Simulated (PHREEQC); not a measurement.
PHREEQC input (ion-association model, phreeqc.dat):

```
SOLUTION 1
  temp 5
  units mmol/kgw
  pH 7 charge
  C(4) 7
  K 67
  N(5) 25
  P 28
END
```

Output (species under 1e-12 mol/kgw left out):

```
Initial solution 1.

-----------------------------Solution composition------------------------------

	Elements           Molality       Moles

	C(4)              7.000e-03   7.000e-03
	K                 6.700e-02   6.700e-02
	N(5)              2.500e-02   2.500e-02
	P                 2.800e-02   2.800e-02

----------------------------Description of solution----------------------------

                                       pH  =   6.665      Charge balance
                                       pe  =   4.000
    Specific Conductance (µS/cm,   5°C)  = 4134
                        Density (g/cm³)  =   1.00509
                               Volume (L)  =   1.00216
                        Activity of water  =   0.998
                 Ionic strength (mol/kgw)  =   7.557e-02
                       Mass of water (kg)  =   1.000e+00
                 Total alkalinity (eq/kg)  =   1.400e-02
                       Total CO2 (mol/kg)  =   7.000e-03
                       Temperature (°C)  =   5.00
                  Electrical balance (eq)  =  -2.410e-11
 Percent error, 100*(Cat-|An|)/(Cat+|An|)  =  -0.00
                               Iterations  =   6
                                  Total H  = 1.110634e+02
                                  Total O  = 5.571169e+01

----------------------------Distribution of species----------------------------

                                               Log       Log       Log    mole V
   Species          Molality    Activity  Molality  Activity     Gamma  cm³/mol

   H+              2.570e-07   2.161e-07    -6.590    -6.665    -0.075      0.00
   OH-             1.092e-08   8.606e-09    -7.962    -8.065    -0.103     -5.24
   H2O             5.551e+01   9.978e-01     1.744    -0.001     0.000     18.02
C(4)          7.000e-03
   HCO3-           4.469e-03   3.619e-03    -2.350    -2.441    -0.092     22.78
   CO2             2.529e-03   2.574e-03    -2.597    -2.589     0.008     33.37
   CO3-2           1.086e-06   4.672e-07    -5.964    -6.330    -0.366     -7.74
   (CO2)2          5.691e-08   5.791e-08    -7.245    -7.237     0.008     66.74
K             6.700e-02
   K+              6.652e-02   5.255e-02    -1.177    -1.279    -0.102      8.29
   KHPO4-          4.822e-04   3.905e-04    -3.317    -3.408    -0.092     40.23
N(5)          2.500e-02
   NO3-            2.500e-02   1.954e-02    -1.602    -1.709    -0.107     26.99
P             2.800e-02
   H2PO4-          1.847e-02   1.496e-02    -1.734    -1.825    -0.092     33.86
   HPO4-2          9.047e-03   3.811e-03    -2.044    -2.419    -0.376      7.77
   KHPO4-          4.822e-04   3.905e-04    -3.317    -3.408    -0.092     40.23
   H3PO4           3.623e-07   3.686e-07    -6.441    -6.433     0.008     45.90
   PO4-3           4.119e-08   5.179e-09    -7.385    -8.286    -0.901    -20.09

------------------------------Saturation indices-------------------------------

  Phase               SI** log IAP   log K(278 K,   1 atm)

  CO2(g)           -1.40     -2.59   -1.19  CO2
  H2(g)           -21.35    -24.39   -3.03  H2
  H2O(g)           -2.06     -0.00    2.06  H2O
  O2(g)           -47.81    -50.52   -2.71  O2

**For a gas, SI = log10(fugacity). Fugacity = pressure * phi / 1 atm.
  For ideal gases, phi = 1.
```

Precipitation was switched off in this run. Away from 25 °C the constants follow the database's enthalpies or fits; those with neither stay at their 25 °C values. Rows of some solids may be left out of the saturation table. The pe isn't typed and stays at its default of 4, so the indices of metals, sulfur and redox gases mean little. Solids whose constants lack an enthalpy keep their 25 °C log K in the table.
